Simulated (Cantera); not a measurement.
Gas-phase reforming

An isothermal, constant-pressure homogeneous reactor starts with 42.1 % CH4, 13.9 % CO2, 41.7 % H2, 2.32 % N2, at 1500 K and 100.0 Torr.

Computed with Cantera and GRI-Mech 3.0 (53 species, 325 reactions). GRI-Mech 3.0 stops at C3 and has no aromatics, soot or wall deposition, so with more carbon than oxygen in the feed, carbon stays in small species such as C2H2 where larger ones or solid carbon would form.

```csv
t (s),x CH4,x CO2,x H2,x CO,x HCO,x H2O,x CH2
4.00e-5,0.421,0.139,0.417,1.64e-8,<1e-12,1.62e-8,<1e-12
0.000109,0.421,0.139,0.417,9.92e-8,<1e-12,9.87e-8,5.78e-12
0.000297,0.421,0.139,0.417,6.74e-7,<1e-12,6.73e-7,4.42e-11
0.000810,0.421,0.139,0.417,4.77e-6,<1e-12,4.76e-6,3.11e-10
0.00221,0.421,0.139,0.417,3.21e-5,1.59e-11,3.20e-5,1.65e-9
0.00602,0.420,0.139,0.417,0.000173,1.66e-10,0.000172,4.53e-9
0.0164,0.419,0.138,0.417,0.000721,4.12e-10,0.000714,7.44e-9
0.0447,0.414,0.136,0.419,0.00239,4.56e-10,0.00236,8.02e-9
0.122,0.401,0.130,0.425,0.00688,4.46e-10,0.00679,7.89e-9
0.332,0.367,0.116,0.439,0.0183,4.25e-10,0.0181,7.59e-9
0.906,0.295,0.0829,0.468,0.0443,4.18e-10,0.0436,7.08e-9
2.47,0.184,0.0329,0.515,0.0843,5.10e-10,0.0815,6.46e-9
6.73,0.0811,0.00726,0.582,0.105,7.07e-10,0.0915,5.24e-9
18.3,0.0361,0.00513,0.633,0.117,9.42e-10,0.0711,3.61e-9
50.0,0.0261,0.00337,0.665,0.144,1.22e-9,0.0398,2.30e-9
```
x: mole fraction; the columns are a selection and need not sum to one.

Equilibrium at this temperature and pressure: CH4 0.0182, CO2 2.66e-8, H2 0.702, CO 0.182, HCO 1.59e-9, H2O 2.65e-7, CH2 1.02e-9 (gas phase only).
